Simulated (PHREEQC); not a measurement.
PHREEQC input (ion-association model, phreeqc.dat):

```
SOLUTION 1
  temp 60
  units mg/kgw
  pH 2.72
  pe 8.3
  Na 664
  K 3.9
  Ca 199
  Mg 136
  Cl 628
  S(6) 2000 as SO4
  Al 61.8
  B 0.062
  Ba 2.75
  Mn(2) 1.6
END
```

Output:

```
Initial solution 1.

-----------------------------Solution composition------------------------------

	Elements           Molality       Moles

	Al                2.290e-03   2.290e-03
	B                 5.735e-06   5.735e-06
	Ba                2.002e-05   2.002e-05
	Ca                4.965e-03   4.965e-03
	Cl                1.771e-02   1.771e-02
	K                 9.974e-05   9.974e-05
	Mg                5.594e-03   5.594e-03
	Mn(2)             2.912e-05   2.912e-05
	Na                2.888e-02   2.888e-02
	S(6)              2.082e-02   2.082e-02

----------------------------Description of solution----------------------------

                                       pH  =   2.720
                                       pe  =   8.300
    Specific Conductance (µS/cm,  60°C)  = 9505
                        Density (g/cm³)  =   0.98632
                               Volume (L)  =   1.01762
                        Activity of water  =   0.999
                 Ionic strength (mol/kgw)  =   6.270e-02
                       Mass of water (kg)  =   1.000e+00
                 Total alkalinity (eq/kg)  =  -4.784e-03
                       Temperature (°C)  =  60.00
                  Electrical balance (eq)  =   2.501e-03
 Percent error, 100*(Cat-|An|)/(Cat+|An|)  =   2.81
                               Iterations  =   8
                                  Total H  = 1.110172e+02
                                  Total O  = 5.558952e+01

----------------------------Distribution of species----------------------------

                                               Log       Log       Log    mole V
   Species          Molality    Activity  Molality  Activity     Gamma  cm³/mol

   H+              2.280e-03   1.905e-03    -2.642    -2.720    -0.078      0.00
   OH-             6.455e-11   5.060e-11   -10.190   -10.296    -0.106     -3.60
   H2O             5.551e+01   9.987e-01     1.744    -0.001     0.000     18.32
Al            2.290e-03
   AlSO4+          1.689e-03   1.344e-03    -2.772    -2.872    -0.099     (0)
   Al+3            3.163e-04   6.289e-05    -3.500    -4.201    -0.702    -43.60
   Al(SO4)2-       2.780e-04   2.212e-04    -3.556    -3.655    -0.099     (0)
   AlOH+2          6.508e-06   2.735e-06    -5.187    -5.563    -0.377    -28.51
   AlHSO4+2        8.868e-07   3.561e-07    -6.052    -6.448    -0.396     (0)
   Al(OH)2+        1.678e-07   1.351e-07    -6.775    -6.869    -0.094     (0)
   Al(OH)3         7.805e-11   7.918e-11   -10.108   -10.101     0.006     (0)
   Al(OH)4-        2.135e-13   1.699e-13   -12.671   -12.770    -0.099     (0)
B             5.735e-06
   H3BO3           5.735e-06   5.819e-06    -5.241    -5.235     0.006     41.07
   H2BO3-          3.910e-12   3.112e-12   -11.408   -11.507    -0.099     (0)
Ba            2.002e-05
   Ba+2            1.062e-05   4.228e-06    -4.974    -5.374    -0.400    -10.81
   BaSO4           9.403e-06   9.540e-06    -5.027    -5.020     0.006     (0)
   BaOH+           9.375e-17   7.509e-17   -16.028   -16.124    -0.096     (0)
Ca            4.965e-03
   Ca+2            3.464e-03   1.461e-03    -2.460    -2.835    -0.375    -17.58
   CaSO4           1.458e-03   1.479e-03    -2.836    -2.830     0.006      8.37
   CaHSO4+         4.332e-05   3.448e-05    -4.363    -4.462    -0.099     (0)
   CaOH+           1.596e-13   1.271e-13   -12.797   -12.896    -0.099     (0)
Cl            1.771e-02
   Cl-             1.771e-02   1.395e-02    -1.752    -1.855    -0.104     18.34
   MnCl+           5.413e-07   4.336e-07    -6.267    -6.363    -0.096      1.25
   MnCl2           2.602e-09   2.640e-09    -8.585    -8.578     0.006     57.30
   MnCl3-          1.266e-11   1.014e-11   -10.898   -10.994    -0.096     42.04
H(0)          9.318e-26
   H2              4.659e-26   4.727e-26   -25.332   -25.325     0.006     28.58
K             9.974e-05
   K+              9.469e-05   7.439e-05    -4.024    -4.128    -0.105      9.96
   KSO4-           5.048e-06   4.064e-06    -5.297    -5.391    -0.094     34.54
Mg            5.594e-03
   MgSO4           2.815e-03   2.856e-03    -2.550    -2.544     0.006      6.72
   Mg+2            2.779e-03   1.208e-03    -2.556    -2.918    -0.362    -22.42
   MgOH+           4.769e-11   3.889e-11   -10.322   -10.410    -0.089     (0)
Mn(2)         2.912e-05
   Mn+2            1.764e-05   7.630e-06    -4.754    -5.117    -0.364    -18.70
   MnSO4           1.094e-05   1.110e-05    -4.961    -4.955     0.006     12.23
   MnCl+           5.413e-07   4.336e-07    -6.267    -6.363    -0.096      1.25
   MnCl2           2.602e-09   2.640e-09    -8.585    -8.578     0.006     57.30
   MnCl3-          1.266e-11   1.014e-11   -10.898   -10.994    -0.096     42.04
   MnOH+           1.649e-12   1.321e-12   -11.783   -11.879    -0.096     (0)
   Mn(OH)3-        2.174e-32   1.741e-32   -31.663   -31.759    -0.096     (0)
Na            2.888e-02
   Na+             2.811e-02   2.250e-02    -1.551    -1.648    -0.097      0.01
   NaSO4-          7.690e-04   6.191e-04    -3.114    -3.208    -0.094     13.61
   NaOH            1.122e-22   1.139e-22   -21.950   -21.944     0.006     (0)
O(0)          4.712e-32
   O2              2.356e-32   2.390e-32   -31.628   -31.622     0.006     32.38
S(6)          2.082e-02
   SO4-2           1.100e-02   4.502e-03    -1.959    -2.347    -0.388     17.15
   MgSO4           2.815e-03   2.856e-03    -2.550    -2.544     0.006      6.72
   HSO4-           2.467e-03   1.964e-03    -2.608    -2.707    -0.099     41.66
   AlSO4+          1.689e-03   1.344e-03    -2.772    -2.872    -0.099     (0)
   CaSO4           1.458e-03   1.479e-03    -2.836    -2.830     0.006      8.37
   NaSO4-          7.690e-04   6.191e-04    -3.114    -3.208    -0.094     13.61
   Al(SO4)2-       2.780e-04   2.212e-04    -3.556    -3.655    -0.099     (0)
   CaHSO4+         4.332e-05   3.448e-05    -4.363    -4.462    -0.099     (0)
   MnSO4           1.094e-05   1.110e-05    -4.961    -4.955     0.006     12.23
   BaSO4           9.403e-06   9.540e-06    -5.027    -5.020     0.006     (0)
   KSO4-           5.048e-06   4.064e-06    -5.297    -5.391    -0.094     34.54
   AlHSO4+2        8.868e-07   3.561e-07    -6.052    -6.448    -0.396     (0)

------------------------------Saturation indices-------------------------------

  Phase               SI** log IAP   log K(333 K,   1 atm)

  Al(OH)3(a)       -4.80      3.96    8.76  Al(OH)3
  Alunite           0.16     -5.11   -5.27  KAl3(SO4)2(OH)6
  Barite            1.86     -7.72   -9.58  BaSO4
  Gibbsite         -2.40      3.96    6.35  Al(OH)3
  Gypsum           -0.53     -5.18   -4.65  CaSO4:2H2O
  H2(g)           -22.19    -25.33   -3.14  H2
  H2O(g)           -0.71     -0.00    0.71  H2O
  Halite           -5.10     -3.50    1.60  NaCl
  Hausmannite     -30.27     23.01   53.28  Mn3O4
  Manganite       -14.00     11.34   25.34  MnOOH
  O2(g)           -28.56    -31.62   -3.06  O2
  Pyrochroite     -14.88      0.32   15.20  Mn(OH)2
  Pyrolusite      -14.01     22.36   36.37  MnO2:H2O
  Sylvite          -7.04     -5.98    1.06  KCl

**For a gas, SI = log10(fugacity). Fugacity = pressure * phi / 1 atm.
  For ideal gases, phi = 1.
```

Precipitation was switched off in this run. Saturation is exceeded, for instance for Barite; the values hold only as long as no solid forms. Complexes and solids missing from the database can't appear. Away from 25 °C the constants follow the database's enthalpies or fits; those with neither stay at their 25 °C values. Rows of some solids may be left out of the saturation table. The printed conductance leaves out ions that have no diffusion coefficient in the database. Solids whose constants lack an enthalpy keep their 25 °C log K in the table.
